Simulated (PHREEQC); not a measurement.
Solution (25 °C): 0.078 mol/kgw Na2SO4, 0.087 mol/kgw SrCl2 and 0.073 mol/kgw MgCl2. Closed to the air; pH follows from the charge balance.

Model: Pitzer model, pitzer.dat, run in PHREEQC.

```yaml
ionic_strength: 0.714 mol/kgw
activity_of_water: 0.989
density: 1.024 g/cm³
osmotic_coefficient: 0.822
```

```
species  molality  activity   log γ
-------  --------  --------  ------
Cl-         0.320     0.200  -0.204
Na+         0.156     0.110  -0.151
Sr+2       0.0870    0.0174  -0.699
SO4-2      0.0780   0.00615  -1.104
Mg+2       0.0730    0.0165  -0.645
MgOH+     2.14e-7   1.71e-7  -0.097
H+        2.05e-7   1.48e-7  -0.141
HSO4-     1.59e-7   8.68e-8  -0.263
```

This is a speciation only: nothing precipitates in the calculation. Examples of supersaturated solids here: Celestite. Others may be too.
